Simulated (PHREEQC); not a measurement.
0.027 g of hydrous ferric oxide (600 m²/g; 0.2 weak and 0.005 strong sites per Fe, Dzombak-Morel constants, diffuse double layer) in 1 kg of water with 0.01 mol/kgw of an inert sodium salt and 1.6e-06 mol CdCl2, at 25 °C; the pH is set by adding NaOH or the inert anion's acid. Oxygen alone is held at its pressure in air (log pO2 = -0.68). The system is closed to CO2. Precipitation was switched off in this run.

Computed with PHREEQC (ion-association model, wateq4f.dat).

| pH | Cd sorbed (%) | surface charge σ (C/m²) | surface potential ψ (mV) |
|---|---|---|---|
| 4 | 0.0 | 0.216 | 185 |
| 4.5 | 0.0 | 0.160 | 170 |
| 5 | 0.0 | 0.113 | 152 |
| 5.5 | 0.4 | 0.077 | 132 |
| 6 | 2.9 | 0.050 | 110 |
| 6.5 | 17.0 | 0.031 | 87 |
| 7 | 50.6 | 0.018 | 62 |
| 7.5 | 80.4 | 0.009 | 36 |
| 8 | 95.6 | 0.002 | 9 |
| 8.5 | 99.4 | -0.004 | -19 |
| 9 | 99.9 | -0.012 | -46 |
| 9.5 | 100.0 | -0.023 | -72 |
| 10 | 100.0 | -0.038 | -97 |

Species that the database lacks are ignored.
